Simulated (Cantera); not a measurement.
A perfectly stirred reactor is fed with C2H4 : O2 : N2 = 0.024 : 0.022 : 1 (molar parts), at 1.80 bar; it is held at 1225 K, and followed from long to short residence time.

Cantera simulation using GRI-Mech 3.0 (53 species, 325 reactions); the numbers are that mechanism's predictions, not measurements. GRI-Mech 3.0 was tuned for natural gas; its chemistry of ethylene as a main component is partial and can be far from experiment. The temperature is held fixed by assumption; the heat of reaction is taken as removed at once.

**Question.** Predict: x(C2H4) at τ = 0.490 s; x(O2) at τ = 0.490 s; x(HCO) at τ = 0.490 s; x(H) at τ = 0.490 s; x(OH) at τ = 0.490 s; x(C2H4) at τ = 45.0 ms; x(O2) at τ = 45.0 ms; x(HCO) at τ = 45.0 ms; x(H) at τ = 45.0 ms; x(OH) at τ = 45.0 ms.

**Answer.** 
| Quantity | Value |
|---|---|
| x(C2H4) at τ = 0.490 s | 0.00295 |
| x(O2) at τ = 0.490 s | 0.000795 |
| x(HCO) at τ = 0.490 s | 9.07e-9 |
| x(H) at τ = 0.490 s | 2.12e-6 |
| x(OH) at τ = 0.490 s | 2.67e-8 |
| x(C2H4) at τ = 45.0 ms | 0.00557 |
| x(O2) at τ = 45.0 ms | 0.00226 |
| x(HCO) at τ = 45.0 ms | 8.54e-8 |
| x(H) at τ = 45.0 ms | 5.89e-6 |
| x(OH) at τ = 45.0 ms | 2.29e-7 |
